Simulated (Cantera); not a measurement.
A counterflow diffusion flame at 0.326 atm, nozzles 20 mm apart: fuel side C₂H₄ = 1 (molar parts) at 375 K, oxidiser side O₂ : N₂ = 0.22 : 0.78 (molar parts) at 400 K, fuel mass flux 1.2 times the oxidiser's; mixture-averaged transport, no radiation.

Cantera simulation using GRI-Mech 3.0 (53 species, 325 reactions); the numbers are that mechanism's predictions, not measurements. GRI-Mech 3.0 was tuned for natural gas; its chemistry of ethylene as a main component is partial and can be far from experiment. GRI-Mech 3.0 has no aromatics or soot, which form on the fuel side of real flames. The maximum strain rate includes the flame's own expansion and is several times the mean.

x: mole fraction; the columns are a selection and need not sum to one.

```tsv
oxidiser flux (kg/m²/s)	max strain (1/s)	mean strain (1/s)	T max (K)	peak x OH	peak x H	peak x NO	peak x CO	peak x C₂H₂
0.083	(withheld)	31.3	2114	0.00942	0.00926	0.000337	0.105	0.0915
0.13	(withheld)	48.9	2088	0.00901	0.00963	0.000299	0.103	0.0899
0.2	(withheld)	75.3	2064	0.00864	0.00996	0.000259	0.101	0.0883
0.32	(withheld)	120	2033	0.00813	0.0102	0.000209	0.100	0.0855
0.5	(withheld)	188	1995	0.00751	0.0102	0.000158	0.101	0.0813
0.78	(withheld)	294	1947	0.00668	0.00990	0.000107	0.104	0.0748
1.2	(withheld)	452	1877	0.00551	0.00905	5.84e-5	0.110	0.0650
```

### Question
What belongs in the gaps?

### Answer

- 0.083, max strain (1/s): 227
- 0.13, max strain (1/s): 331
- 0.2, max strain (1/s): 479
- 0.32, max strain (1/s): 720
- 0.5, max strain (1/s): 1060
- 0.78, max strain (1/s): 1560
- 1.2, max strain (1/s): 2240
